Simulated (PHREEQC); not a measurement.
PHREEQC input (ion-association model, wateq4f.dat):

```
SOLUTION_SPECIES
  PO4-3 + 3H+ = H3PO4  # constants of phreeqc.dat
    -log_k 21.721
    -delta_h -10.1 kJ
SOLUTION 1
  temp 25
  units mmol/kgw
  pH 7 charge
  Cl 57.1
  Ca 28
  P 0.052
  Na 1.204
END
```

Output:

```
Initial solution 1.

-----------------------------Solution composition------------------------------

	Elements           Molality       Moles

	Ca                2.800e-02   2.800e-02
	Cl                5.710e-02   5.710e-02
	Na                1.204e-03   1.204e-03
	P                 5.200e-05   5.200e-05

----------------------------Description of solution----------------------------

                                       pH  =   7.543      Charge balance
                                       pe  =   4.000
                        Activity of water  =   0.999
                 Ionic strength (mol/kgw)  =   8.511e-02
                       Mass of water (kg)  =   1.000e+00
                 Total alkalinity (eq/kg)  =   5.200e-05
                       Temperature (°C)  =  25.00
                  Electrical balance (eq)  =   7.075e-11
 Percent error, 100*(Cat-|An|)/(Cat+|An|)  =   0.00
                               Iterations  =   7
                                  Total H  = 1.110125e+02
                                  Total O  = 5.550643e+01

----------------------------Distribution of species----------------------------

                                               Log       Log       Log    mole V
   Species          Molality    Activity  Molality  Activity     Gamma  cm³/mol

   OH-             4.515e-07   3.493e-07    -6.345    -6.457    -0.111     (0)
   H+              3.439e-08   2.861e-08    -7.464    -7.543    -0.080      0.00
   H2O             5.551e+01   9.985e-01     1.744    -0.001     0.000     18.07
Ca            2.800e-02
   Ca+2            2.796e-02   1.144e-02    -1.553    -1.942    -0.388     (0)
   CaHPO4          3.174e-05   3.237e-05    -4.498    -4.490     0.009     (0)
   CaPO4-          3.354e-06   2.676e-06    -5.474    -5.572    -0.098     (0)
   CaH2PO4+        8.725e-07   6.962e-07    -6.059    -6.157    -0.098     (0)
   CaOH+           8.232e-08   6.623e-08    -7.084    -7.179    -0.094     (0)
Cl            5.710e-02
   Cl-             5.710e-02   4.431e-02    -1.243    -1.354    -0.110     (0)
H(0)          1.137e-26
   H2              5.684e-27   5.796e-27   -26.245   -26.237     0.009     (0)
Na            1.204e-03
   Na+             1.204e-03   9.538e-04    -2.919    -3.021    -0.101     (0)
   NaHPO4-         1.203e-08   9.601e-09    -7.920    -8.018    -0.098     (0)
O(0)          2.426e-40
   O2              1.213e-40   1.237e-40   -39.916   -39.908     0.009     (0)
P             5.200e-05
   CaHPO4          3.174e-05   3.237e-05    -4.498    -4.490     0.009     (0)
   HPO4-2          1.304e-05   5.162e-06    -4.885    -5.287    -0.402     (0)
   CaPO4-          3.354e-06   2.676e-06    -5.474    -5.572    -0.098     (0)
   H2PO4-          2.982e-06   2.379e-06    -5.526    -5.624    -0.098     (0)
   CaH2PO4+        8.725e-07   6.962e-07    -6.059    -6.157    -0.098     (0)
   NaHPO4-         1.203e-08   9.601e-09    -7.920    -8.018    -0.098     (0)
   PO4-3           6.540e-10   8.133e-11    -9.184   -10.090    -0.905     (0)
   H3PO4           9.829e-12   1.002e-11   -11.007   -10.999     0.009     (0)

------------------------------Saturation indices-------------------------------

  Phase               SI** log IAP   log K(298 K,   1 atm)

  H2(g)           -23.09    -26.24   -3.15  H2
  H2O(g)           -1.51     -0.00    1.51  H2O
  Halite           -5.96     -4.37    1.58  NaCl
  Hydroxyapatite    8.02      4.60   -3.42  Ca5(PO4)3OH
  O2(g)           -37.02    -39.91   -2.89  O2
  Portlandite      -9.66     13.14   22.80  Ca(OH)2

**For a gas, SI = log10(fugacity). Fugacity = pressure * phi / 1 atm.
  For ideal gases, phi = 1.
```

No solid was allowed to form. The solution is supersaturated, for example in Hydroxyapatite, so a real one may precipitate; this is no full list. H3PO4, which wateq4f.dat lacks, is added to it with the constant of phreeqc.dat. Rows of some solids may be left out of the saturation table. The pe isn't typed and stays at its default of 4, so the indices of metals, sulfur and redox gases mean little.
